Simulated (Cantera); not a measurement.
Standard-state values (1 bar) from the NASA 1993 polynomials, evaluated with Cantera. Values are per mole of reaction as written; species without (g) are pure solids or liquids, kept so even where they would boil at 1 bar.

NH4Cl + TiCl3(g) ⇌ H(g) + NH3(g) + TiCl4(g)

| T (K) | ΔH° (kJ) | ΔS° (J/K) | ΔG° (kJ) | log10 K |
|---|---|---|---|---|
| 523 | 255.5 | 233.5 | 133.3 | -13.32 |
| 573 | (withheld) | (withheld) | (withheld) | (withheld) |
| 623 | (withheld) | (withheld) | (withheld) | (withheld) |
| 673 | (withheld) | (withheld) | (withheld) | (withheld) |
| 723 | 252.2 | 228.3 | 87.1 | -6.29 |
| 773 | (withheld) | (withheld) | (withheld) | (withheld) |

Task: What belongs in the gaps?

Result: 
- 573, ΔH° (kJ): 254.9
- 573, ΔS° (J/K): 232.6
- 573, ΔG° (kJ): 121.7
- 573, log10 K: -11.09
- 623, ΔH° (kJ): 254.2
- 623, ΔS° (J/K): 231.4
- 623, ΔG° (kJ): 110.1
- 623, log10 K: -9.23
- 673, ΔH° (kJ): 253.3
- 673, ΔS° (J/K): 230.0
- 673, ΔG° (kJ): 98.6
- 673, log10 K: -7.65
- 773, ΔH° (kJ): 250.9
- 773, ΔS° (J/K): 226.6
- 773, ΔG° (kJ): 75.7
- 773, log10 K: -5.12
